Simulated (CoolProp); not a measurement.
A single-stage vapour-compression cycle with the fluid: evaporating at 307.15 K (dew point), condensing at 363.15 K (bubble point), superheat 2 K, subcooling 2 K, compressor efficiency 0.7, no pressure losses. The same conditions are run with several fluids, on thermodynamics alone (safety and materials aside).

Values from CoolProp's reference Helmholtz-energy equation of state of each fluid (dimethyl ether: Wu 2011; R114: Platzer 1990; isopentane: Lemmon 2006; R365MFC: Lemmon 2016; R236FA: Pan 2012; ammonia: Gao 2020). The equations of Platzer and Polt are older, rougher fits.

| fluid | cooling COP | pressure ratio | discharge temperature (K) | refrigerating effect (kJ/kg) | volumetric capacity (kJ/m³) |
|---|---|---|---|---|---|
| dimethyl ether | 2.73 | 3.58 | 385.9 | 243 | 3830 |
| R114 | 2.57 | ___ | 363.2 | 68.5 | ___ |
| isopentane | ___ | 4.64 | 363.2 | 208 | ___ |
| R365MFC | 2.80 | 5.68 | 363.1 | 114 | 553 |
| R236FA | 2.35 | 4.30 | 363.1 | 69.0 | 1670 |
| ammonia | ___ | 3.90 | ___ | 848 | ___ |

Task: Fill in the missing entries.

Result: 
- R114, pressure ratio: 4.08
- R114, volumetric capacity (kJ/m³): 1410
- isopentane, cooling COP: 2.83
- isopentane, volumetric capacity (kJ/m³): 766
- ammonia, cooling COP: 2.89
- ammonia, discharge temperature (K): 449.2
- ammonia, volumetric capacity (kJ/m³): 8520

The compression ends wet for: R114; isopentane; R365MFC; R236FA.
